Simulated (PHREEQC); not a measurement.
PHREEQC input (ion-association model, phreeqc.dat):

```
SOLUTION 1
  temp 60
  units mg/L
  pH 3.52
  pe 11.5
  Na 80.5
  K 1.53
  Ca 237
  Mg 47.1
  Cl 260
  S(6) 578 as SO4
  Si 0.13 as SiO2
  Br 21.4
END
```

Output (species under 1e-12 mol/kgw left out):

```
Initial solution 1.

-----------------------------Solution composition------------------------------

	Elements           Molality       Moles

	Br                2.682e-04   2.682e-04
	Ca                5.920e-03   5.920e-03
	Cl                7.343e-03   7.343e-03
	K                 3.918e-05   3.918e-05
	Mg                1.940e-03   1.940e-03
	Na                3.506e-03   3.506e-03
	S(6)              6.024e-03   6.024e-03
	Si                2.166e-06   2.166e-06

----------------------------Description of solution----------------------------

                                       pH  =   3.520
                                       pe  =  11.500
    Specific Conductance (µS/cm,  60°C)  = 3528
                        Density (g/cm³)  =   0.98428
                               Volume (L)  =   1.01721
                        Activity of water  =   1.000
                 Ionic strength (mol/kgw)  =   2.559e-02
                       Mass of water (kg)  =   1.000e+00
                 Total alkalinity (eq/kg)  =  -5.196e-04
                       Temperature (°C)  =  60.00
                  Electrical balance (eq)  =   1.257e-04
 Percent error, 100*(Cat-|An|)/(Cat+|An|)  =   0.40
                               Iterations  =   4
                                  Total H  = 1.110130e+02
                                  Total O  = 5.553032e+01

----------------------------Distribution of species----------------------------

                                               Log       Log       Log    mole V
   Species          Molality    Activity  Molality  Activity     Gamma  cm³/mol

   H+              3.459e-04   3.020e-04    -3.461    -3.520    -0.059      0.00
   OH-             3.785e-10   3.196e-10    -9.422    -9.495    -0.074     -3.76
   H2O             5.551e+01   9.996e-01     1.744    -0.000     0.000     18.32
Br            2.682e-04
   Br-             2.682e-04   2.255e-04    -3.572    -3.647    -0.075     25.23
Ca            5.920e-03
   Ca+2            4.741e-03   2.538e-03    -2.324    -2.596    -0.271    -17.86
   CaSO4           1.175e-03   1.182e-03    -2.930    -2.928     0.003      8.37
   CaHSO4+         5.143e-06   4.366e-06    -5.289    -5.360    -0.071     (0)
   CaOH+           1.642e-12   1.394e-12   -11.785   -11.856    -0.071     (0)
Cl            7.343e-03
   Cl-             7.343e-03   6.211e-03    -2.134    -2.207    -0.073     18.22
K             3.918e-05
   K+              3.823e-05   3.230e-05    -4.418    -4.491    -0.073      9.87
   KSO4-           9.484e-07   8.114e-07    -6.023    -6.091    -0.068     34.42
Mg            1.940e-03
   Mg+2            1.222e-03   6.641e-04    -2.913    -3.178    -0.265    -22.69
   MgSO4           7.178e-04   7.221e-04    -3.144    -3.141     0.003      6.72
   MgOH+           1.568e-10   1.350e-10    -9.805    -9.870    -0.065     (0)
Na            3.506e-03
   Na+             3.462e-03   2.950e-03    -2.461    -2.530    -0.070     -0.10
   NaSO4-          4.362e-05   3.732e-05    -4.360    -4.428    -0.068     12.67
S(6)          6.024e-03
   SO4-2           3.913e-03   2.070e-03    -2.407    -2.684    -0.277     16.67
   CaSO4           1.175e-03   1.182e-03    -2.930    -2.928     0.003      8.37
   MgSO4           7.178e-04   7.221e-04    -3.144    -3.141     0.003      6.72
   HSO4-           1.686e-04   1.431e-04    -3.773    -3.844    -0.071     41.54
   NaSO4-          4.362e-05   3.732e-05    -4.360    -4.428    -0.068     12.67
   CaHSO4+         5.143e-06   4.366e-06    -5.289    -5.360    -0.071     (0)
   KSO4-           9.484e-07   8.114e-07    -6.023    -6.091    -0.068     34.42
Si            2.166e-06
   H4SiO4          2.166e-06   2.179e-06    -5.664    -5.662     0.003     50.07
   H3SiO4-         3.354e-12   2.842e-12   -11.474   -11.546    -0.072     28.12

------------------------------Saturation indices-------------------------------

  Phase               SI** log IAP   log K(333 K,   1 atm)

  Chalcedony       -2.47     -5.66   -3.19  SiO2
  Chrysotile      -28.04      0.26   28.30  Mg3Si2O5(OH)4
  Gypsum           -0.63     -5.28   -4.65  CaSO4:2H2O
  H2(g)           -30.19    -33.33   -3.14  H2
  H2O(g)           -0.71     -0.00    0.71  H2O
  Halite           -6.33     -4.74    1.60  NaCl
  O2(g)           -12.56    -15.62   -3.06  O2
  Quartz           -2.14     -5.66   -3.52  SiO2
  Sepiolite       -24.20     -9.26   14.94  Mg2Si3O7.5OH:3H2O
  Sepiolite(d)    -27.92     -9.26   18.66  Mg2Si3O7.5OH:3H2O
  SiO2(a)          -3.21     -5.66   -2.45  SiO2
  Sylvite          -7.75     -6.70    1.06  KCl
  Talc            -28.89    -11.06   17.83  Mg3Si4O10(OH)2

**For a gas, SI = log10(fugacity). Fugacity = pressure * phi / 1 atm.
  For ideal gases, phi = 1.
```

Precipitation was switched off in this run. Away from 25 °C the constants follow the database's enthalpies or fits; those with neither stay at their 25 °C values. Rows of some solids may be left out of the saturation table. Solids whose constants lack an enthalpy keep their 25 °C log K in the table.
